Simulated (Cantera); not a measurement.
Feed: 1 mol CHF₃, 5.9 mol H₂, at 2627 °C and 0.100 bar.

Cantera equilibrium calculation (NASA polynomials, part measured and part estimated; ideal gas, pure solids and liquids). Candidate condensed phases: C, C₆H₆, C₇H₈, C₈H₁₈; 95 gas species. Rates play no part.

Base state: H₂ 0.410, HF 0.333, H 0.233, C₂H₂ (acetylene) 0.0189, C₂H 0.00159, C₃ 0.00103, F 0.000971, C₄H₂ 0.000363 (mole fractions); condensed: C(graphite).

**Question.** What changes in the equilibrium state with this change: temperature from 2627 °C to 2677 °C?

**Answer.** 
```
species             before     after
----------------  --------  --------
H₂                   0.410     0.382
HF                   0.333     0.327
H                    0.233     0.264
C₂H₂ (acetylene)    0.0189    0.0205
C₅                 1.38e-5   2.85e-5
C₂                0.000103  0.000182
C₃                 0.00103   0.00181
C                 0.000189  0.000312
C₆H₂               7.38e-6   1.09e-5
C(graphite), mol     0.585     0.505
```

**Question.** What changes in the equilibrium state with this change: temperature from 2627 °C to 1775 °C?

**Answer.** 
| species | before | after |
|---|---|---|
| H₂ | 0.410 | 0.615 |
| HF | 0.333 | 0.379 |
| H | 0.233 | 0.00556 |
| C₂H₂ (acetylene) | 0.0189 | 0.000645 |
| C₃ | 0.00103 | <1e-9 |
| C | 0.000189 | <1e-9 |
| C₂ | 0.000103 | <1e-9 |
| CH | 2.04e-5 | <1e-9 |
| C(graphite), mol | 0.585 | 0.990 |

**Question.** What changes in the equilibrium state with this change: pressure from 0.100 bar to 93.0 Pa?

**Answer.** 
```csv
species,before,after
H,0.233,0.701
HF,0.333,0.207
H₂,0.410,0.0346
C,0.000189,0.0111
C₂H₂ (acetylene),0.0189,0.000471
F,0.000971,0.0215
C₃,0.00103,0.0179
CH₃,1.35e-5,1.74e-8
C₄H₂,0.000363,2.68e-6
C₂H₂ (vinylidene),4.69e-5,1.17e-6
C₂,0.000103,0.00327
"C(graphite), mol",0.585,0
```
